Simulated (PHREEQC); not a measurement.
Make-up at 25 °C: 0.0021 mol/kgw MgCl2, 0.071 mol/kgw Na2CO3 and 0.00033 mol/kgw H4SiO4. Closed to the air; pH follows from the charge balance.

Model: Pitzer model, pitzer.dat, run in PHREEQC.

**Question.** The ionic strength comes out as 0.210 mol/kgw. What activity coefficients do Cl-, H3SiO4-, MgOH+, H2SiO4-2, Na+ get?

**Answer.** Cl- 0.71, H3SiO4- 0.67, MgOH+ 0.63, H2SiO4-2 0.21, Na+ 0.71. Single-ion values are on the MacInnes scale.

Precipitation was switched off in this run. The solution is supersaturated, for example in Brucite, Magnesite (slow to form), so a real one may precipitate; this is no full list.
